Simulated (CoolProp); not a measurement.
Properties of CF3OCH3 (HFE-143m) along the isotherm 146.65 °C.

Values from CoolProp's reference Helmholtz-energy equation of state, Akasaka 2012.

```
p (kPa)          phase  density (kg/m³)  Joule-Thomson coefficient (K/MPa)
-------  -------------  ---------------  ---------------------------------
514                gas            15.29                              8.128
1030               gas            31.89                              8.319
1540               gas            49.77                              8.525
2060               gas            69.82                              8.752
2570               gas            91.71                              8.989
3090               gas            116.9                              9.237
3600               gas            145.1                              9.468
4110     supercritical            178.1                              9.647
4630     supercritical            218.0                              9.687
5140     supercritical            265.1                              9.441
5660     supercritical            321.8                              8.729
6170     supercritical            383.3                              7.596
6690     supercritical            445.1                              6.292
7200     supercritical            499.0                              5.129
```
